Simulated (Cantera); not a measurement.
**Adiabatic ignition**

An adiabatic, constant-pressure homogeneous reactor starts with 13.9 % C2H4, 18.1 % O2, 68.1 % N2, equivalence ratio 2.3, at 1100 K and 6.71 atm.

Detailed kinetics in Cantera: GRI-Mech 3.0 (53 species, 325 reactions). GRI-Mech 3.0 was tuned for natural gas; its chemistry of ethylene as a main component is partial and can be far from experiment.

```
t (s)     T (K)  x C2H4     x O2     x CH4   x C2H      x OH    x CH2O     x CH2
--------  -----  ------  -------  --------  ------  --------  --------  --------
1.00e-6    1100   0.139    0.181    <1e-12  <1e-12    <1e-12    <1e-12    <1e-12
2.70e-6    1100   0.139    0.181    <1e-12  <1e-12    <1e-12    <1e-12    <1e-12
7.28e-6    1100   0.139    0.181    <1e-12  <1e-12    <1e-12    <1e-12    <1e-12
1.96e-5    1100   0.139    0.181    <1e-12  <1e-12    <1e-12    <1e-12    <1e-12
5.29e-5    1100   0.139    0.181    <1e-12  <1e-12    <1e-12  2.10e-12    <1e-12
0.000143   1100   0.139    0.181  4.30e-12  <1e-12    <1e-12  8.05e-12    <1e-12
0.000385   1100   0.139    0.181  1.80e-11  <1e-12    <1e-12  2.93e-11    <1e-12
0.00104    1100   0.139    0.181  7.23e-11  <1e-12    <1e-12  1.11e-10    <1e-12
0.00280    1100   0.139    0.181  4.47e-10  <1e-12    <1e-12  6.58e-10    <1e-12
0.00756    1100   0.139    0.181   1.56e-8  <1e-12    <1e-12   2.27e-8    <1e-12
0.0204     2379  <1e-12  1.65e-7   4.83e-9  <1e-12  0.000133   9.73e-8  2.54e-11
0.0550     2379  <1e-12  1.65e-7   4.59e-9  <1e-12  0.000133   9.73e-8  2.41e-11
0.148      2379  <1e-12  1.65e-7   4.59e-9  <1e-12  0.000133   9.73e-8  2.41e-11
0.400      2379  <1e-12  1.65e-7   4.59e-9  <1e-12  0.000133   9.73e-8  2.41e-11
```
x: mole fraction; the columns are a selection and need not sum to one.

```
Quantity                                                            Result
---------------------------------  ---------------------------------------
time of steepest temperature rise                                  11.3 ms
temperature at 0.400 s                                              2379 K
equilibrium temperature                                             2379 K
x(C2H4) at 0.400 s                   <1e-12 (gas-phase equilibrium <1e-12)
x(O2) at 0.400 s                   1.65e-7 (gas-phase equilibrium 1.65e-7)
x(CH4) at 0.400 s                  4.59e-9 (gas-phase equilibrium 5.12e-9)
```
